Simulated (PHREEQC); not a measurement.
Part of a PHREEQC output (ion-association model, phreeqc.dat) (species under 1e-09 mol/kgw left out):

```
Initial solution 1.

-----------------------------Solution composition------------------------------

	Elements           Molality       Moles

	F                 1.157e-01   1.157e-01
	Na                3.800e-02   3.800e-02
	Si                1.929e-02   1.929e-02

----------------------------Description of solution----------------------------

                                       pH  =   3.019      Charge balance
                                       pe  =   4.000
    Specific Conductance (µS/cm,  25°C)  = 2064
                        Density (g/cm³)  =   0.99988
                               Volume (L)  =   1.00379
                        Activity of water  =   0.999
                 Ionic strength (mol/kgw)  =   5.773e-02
                       Mass of water (kg)  =   1.000e+00
                 Total alkalinity (eq/kg)  =  -7.774e-02
                       Temperature (°C)  =  25.00
                  Electrical balance (eq)  =   3.709e-12
 Percent error, 100*(Cat-|An|)/(Cat+|An|)  =   0.00
                               Iterations  =  13
                                  Total H  = 1.110183e+02
                                  Total O  = 5.550885e+01

----------------------------Distribution of species----------------------------

                                               Log       Log       Log    mole V
   Species          Molality    Activity  Molality  Activity     Gamma  cm³/mol

   H+              1.128e-03   9.565e-04    -2.948    -3.019    -0.072      0.00
   H2O             5.551e+01   9.989e-01     1.744    -0.000     0.000     18.07
F             1.157e-01
   SiF6-2          1.863e-02   8.294e-03    -1.730    -2.081    -0.351     43.36
   HF              2.070e-03   2.098e-03    -2.684    -2.678     0.006     12.50
   F-              1.824e-03   1.462e-03    -2.739    -2.835    -0.096     -1.12
   NaF             2.575e-05   2.609e-05    -4.589    -4.583     0.006      7.26
   HF2-            1.448e-05   1.177e-05    -4.839    -4.929    -0.090     22.26
Na            3.800e-02
   Na+             3.797e-02   3.101e-02    -1.421    -1.508    -0.088     -1.19
   NaF             2.575e-05   2.609e-05    -4.589    -4.583     0.006      7.26
Si            1.929e-02
   SiF6-2          1.863e-02   8.294e-03    -1.730    -2.081    -0.351     43.36
   H4SiO4          6.581e-04   6.669e-04    -3.182    -3.176     0.006     52.08

------------------------------Saturation indices-------------------------------

  Phase               SI** log IAP   log K(298 K,   1 atm)

  Chalcedony        0.38     -3.18   -3.55  SiO2
  H2(g)           -14.09    -17.19   -3.10  H2
  H2O(g)           -1.50     -0.00    1.50  H2O
  O2(g)           -55.11    -58.00   -2.89  O2
  Quartz            0.81     -3.18   -3.98  SiO2
  SiO2(a)          -0.46     -3.18   -2.71  SiO2

**For a gas, SI = log10(fugacity). Fugacity = pressure * phi / 1 atm.
  For ideal gases, phi = 1.
```

Problem. What share of the Si does its main species hold, and what mean charge does dissolved Si carry?

Solution. SiF6-2 holds 97 % of the Si; over all its species the charge per Si is -1.93.

No solid was allowed to form. The solution is supersaturated, for example in Quartz (slow to form), Chalcedony (slow to form), so a real one may precipitate; this is no full list. SiF6-2 is the database's only silicon fluoride. Rows of some solids may be left out of the saturation table. The pe isn't typed and stays at its default of 4, so the indices of metals, sulfur and redox gases mean little. The printed conductance leaves out ions that have no diffusion coefficient in the database.
